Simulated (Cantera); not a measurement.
A closed system holds: 1 mol SF₆, 0.086 mol H₂, 0.047 mol O₂, at 1 atm.

Equilibrium computed with Cantera from the NASA thermochemical tables; the gas is ideal and each condensed phase is pure. Candidate condensed phases: H₂O, H₂SO₄, S; 43 gas species. The tables' values for SOF₂, SF₅ are old estimates; treat these amounts as uncertain. The numbers say what is thermodynamically allowed, not how fast it happens.

x: gas mole fraction; nothing condenses.

```
T (K)  x SF₆   x HF  x SO₂F₂     x O₂  x F
-----  -----  -----  -------  -------  ---
675    0.814  0.146   0.0366  0.00340  [?]
725    0.814  0.146   0.0366  0.00340  [?]
775    0.814  0.146   0.0366  0.00340  [?]
825    0.814  0.146   0.0366  0.00340  [?]
875    0.814  0.146   0.0366  0.00340  [?]
925    0.814  0.146   0.0366  0.00340  [?]
975    0.814  0.146   0.0366  0.00340  [?]
1025   0.814  0.146   0.0366  0.00340  [?]
1075   0.814  0.146   0.0366  0.00340  [?]
1125   0.813  0.146   0.0365  0.00342  [?]
1175   0.813  0.146   0.0365  0.00345  [?]
1225   0.812  0.146   0.0363  0.00356  [?]
1275   0.810  0.146   0.0360  0.00380  [?]
```

Problem. Fill in the missing entries.

Solution. 
- 675, x F: 1.64e-10
- 725, x F: 1.83e-9
- 775, x F: 1.50e-8
- 825, x F: 9.51e-8
- 875, x F: 4.89e-7
- 925, x F: 2.10e-6
- 975, x F: 7.80e-6
- 1025, x F: 2.55e-5
- 1075, x F: 7.45e-5
- 1125, x F: 0.000198
- 1175, x F: 0.000486
- 1225, x F: 0.00111
- 1275, x F: 0.00242
